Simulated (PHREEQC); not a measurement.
PHREEQC input (ion-association model, wateq4f.dat):

```
SOLUTION 1
  temp 25
  units mmol/kgw
  pH 7 charge
  N(5) 40
  Pb 20
  S(6) 7.7
  Mg 7.7
  Cl 11
  Na 11
END
```

Output:

```
Initial solution 1.

-----------------------------Solution composition------------------------------

	Elements           Molality       Moles

	Cl                1.100e-02   1.100e-02
	Mg                7.700e-03   7.700e-03
	N(5)              4.000e-02   4.000e-02
	Na                1.100e-02   1.100e-02
	Pb                2.000e-02   2.000e-02
	S(6)              7.700e-03   7.700e-03

----------------------------Description of solution----------------------------

                                       pH  =   4.917      Charge balance
                                       pe  =   4.000
                        Activity of water  =   0.998
                 Ionic strength (mol/kgw)  =   7.518e-02
                       Mass of water (kg)  =   1.000e+00
                 Total alkalinity (eq/kg)  =  -1.132e-14
                       Temperature (°C)  =  25.00
                  Electrical balance (eq)  =  -4.790e-13
 Percent error, 100*(Cat-|An|)/(Cat+|An|)  =  -0.00
                               Iterations  =   7
                                  Total H  = 1.110125e+02
                                  Total O  = 5.565703e+01

----------------------------Distribution of species----------------------------

                                               Log       Log       Log    mole V
   Species          Molality    Activity  Molality  Activity     Gamma  cm³/mol

   H+              1.447e-05   1.211e-05    -4.840    -4.917    -0.077      0.00
   OH-             1.054e-09   8.252e-10    -8.977    -9.083    -0.106     (0)
   H2O             5.551e+01   9.985e-01     1.744    -0.001     0.000     18.07
Cl            1.100e-02
   Cl-             9.209e-03   7.228e-03    -2.036    -2.141    -0.105     (0)
   PbCl+           1.759e-03   1.403e-03    -2.755    -2.853    -0.098     (0)
   PbCl2           1.579e-05   1.607e-05    -4.802    -4.794     0.008     (0)
   PbCl3-          1.157e-07   9.226e-08    -6.937    -7.035    -0.098     (0)
   PbCl4-2         7.890e-10   3.192e-10    -9.103    -9.496    -0.393     (0)
H(0)          2.042e-21
   H2              1.021e-21   1.039e-21   -20.991   -20.984     0.008     (0)
Mg            7.700e-03
   Mg+2            6.815e-03   2.981e-03    -2.167    -2.526    -0.359     (0)
   MgSO4           8.851e-04   9.005e-04    -3.053    -3.045     0.008     (0)
   MgOH+           1.093e-09   8.924e-10    -8.961    -9.049    -0.088     (0)
N(5)          4.000e-02
   NO3-            3.738e-02   2.901e-02    -1.427    -1.537    -0.110     (0)
   PbNO3+          2.623e-03   2.092e-03    -2.581    -2.680    -0.098     (0)
Na            1.100e-02
   Na+             1.093e-02   8.739e-03    -1.961    -2.059    -0.097     (0)
   NaSO4-          7.008e-05   5.643e-05    -4.154    -4.248    -0.094     (0)
O(0)          0.000e+00
   O2              0.000e+00   0.000e+00   -50.422   -50.414     0.008     (0)
Pb            2.000e-02
   Pb+2            1.205e-02   4.875e-03    -1.919    -2.312    -0.393     (0)
   PbSO4           3.472e-03   3.532e-03    -2.459    -2.452     0.008     (0)
   PbNO3+          2.623e-03   2.092e-03    -2.581    -2.680    -0.098     (0)
   PbCl+           1.759e-03   1.403e-03    -2.755    -2.853    -0.098     (0)
   Pb(SO4)2-2      5.903e-05   2.388e-05    -4.229    -4.622    -0.393     (0)
   PbCl2           1.579e-05   1.607e-05    -4.802    -4.794     0.008     (0)
   PbOH+           9.825e-06   7.836e-06    -5.008    -5.106    -0.098     (0)
   Pb2OH+3         6.550e-06   8.552e-07    -5.184    -6.068    -0.884     (0)
   PbCl3-          1.157e-07   9.226e-08    -6.937    -7.035    -0.098     (0)
   PbCl4-2         7.890e-10   3.192e-10    -9.103    -9.496    -0.393     (0)
   Pb(OH)2         2.470e-10   2.513e-10    -9.607    -9.600     0.008     (0)
   Pb3(OH)4+2      1.743e-11   7.053e-12   -10.759   -11.152    -0.393     (0)
   Pb(OH)3-        2.982e-16   2.379e-16   -15.525   -15.624    -0.098     (0)
   Pb(OH)4-2       1.110e-22   4.492e-23   -21.955   -22.348    -0.393     (0)
S(6)          7.700e-03
   PbSO4           3.472e-03   3.532e-03    -2.459    -2.452     0.008     (0)
   SO4-2           3.153e-03   1.288e-03    -2.501    -2.890    -0.389     (0)
   MgSO4           8.851e-04   9.005e-04    -3.053    -3.045     0.008     (0)
   NaSO4-          7.008e-05   5.643e-05    -4.154    -4.248    -0.094     (0)
   Pb(SO4)2-2      5.903e-05   2.388e-05    -4.229    -4.622    -0.393     (0)
   HSO4-           1.908e-06   1.517e-06    -5.719    -5.819    -0.100     (0)

------------------------------Saturation indices-------------------------------

  Phase               SI** log IAP   log K(298 K,   1 atm)

  Anglesite         2.59     -5.20   -7.79  PbSO4
  Brucite          -9.53      7.31   16.84  Mg(OH)2
  Cotunnite        -1.82     -6.59   -4.77  PbCl2
  Epsomite         -3.28     -5.42   -2.14  MgSO4:7H2O
  H2(g)           -17.83    -20.98   -3.15  H2
  H2O(g)           -1.51     -0.00    1.51  H2O
  Halite           -5.78     -4.20    1.58  NaCl
  Larnakite         2.60      2.32   -0.28  PbO:PbSO4
  Litharge         -5.20      7.52   12.72  PbO
  Massicot         -5.39      7.52   12.91  PbO
  Minium          -33.29     40.40   73.69  Pb3O4
  Mirabilite       -5.90     -7.01   -1.11  Na2SO4:10H2O
  O2(g)           -47.52    -50.41   -2.89  O2
  Pb(OH)2          -0.63      7.52    8.15  Pb(OH)2
  Pb2O(OH)2       -11.16     15.04   26.20  PbO:Pb(OH)2
  Pb2O3           -28.17     32.87   61.04  Pb2O3
  Pb3O2SO4         -0.56      9.84   10.40  PbSO4:2PbO
  Pb4(OH)6SO4      -3.74     17.36   21.10  Pb4(OH)6SO4
  Pb4O3SO4         -4.74     17.36   22.10  PbSO4:3PbO
  PbMetal         -14.58    -10.31    4.27  Pb
  PbO:0.3H2O       -5.46      7.52   12.98  PbO:0.33H2O
  Plattnerite     -23.95     25.35   49.30  PbO2
  Thenardite       -6.83     -7.01   -0.18  Na2SO4

**For a gas, SI = log10(fugacity). Fugacity = pressure * phi / 1 atm.
  For ideal gases, phi = 1.
```

This is a speciation only: nothing precipitates in the calculation. The solution is supersaturated, for example in Anglesite, Larnakite, so a real one may precipitate; this is no full list. Species that the database lacks are ignored. Rows of some solids may be left out of the saturation table. The pe isn't typed and stays at its default of 4, so the indices of metals, sulfur and redox gases mean little.
